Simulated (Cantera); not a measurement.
Reactions in the system C-Cl-H-Ti

Cantera with NASA thermochemical tables; ideal gases at 1 bar, condensed phases pure. Values are per mole of reaction as written; species without (g) are pure solids or liquids, kept so even where they would boil at 1 bar.

12 TiCl4 + C6H6(g) ⇌ 3 H2(g) + 12 TiCl2 + 6 CCl4(g)

```csv
T (K),ΔH° (kJ),ΔS° (J/K),ΔG° (kJ),log10 K
300,2806.0,0.0,2806.0,-488.56
400,2768.9,-107.0,2811.7,-367.17
425,2760.3,-127.9,2814.7,-345.93
450,2751.9,-147.1,2818.1,-327.11
475,2743.7,-164.9,2822.0,-310.32
500,2735.6,-181.4,2826.3,-295.26
525,2727.7,-197.0,2831.1,-281.67
550,2719.8,-211.6,2836.2,-269.35
```

2 TiCl3 + C2H4(g) ⇌ 2 Ti + 2 CHCl3(g) + H2(g)

| T (K) | ΔH° (kJ) | ΔS° (J/K) | ΔG° (kJ) | log10 K |
|---|---|---|---|---|
| 300 | 1185.1 | 284.5 | 1099.8 | -191.49 |
| 400 | 1182.8 | 277.8 | 1071.7 | -139.95 |
| 425 | 1182.3 | 276.6 | 1064.8 | -130.87 |
| 450 | 1181.9 | 275.5 | 1057.9 | -122.79 |
| 475 | 1181.4 | 274.5 | 1051.0 | -115.58 |
| 500 | 1181.0 | 273.6 | 1044.2 | -109.08 |
| 525 | 1180.5 | 272.7 | 1037.3 | -103.21 |
| 550 | 1180.0 | 271.9 | 1030.5 | -97.87 |
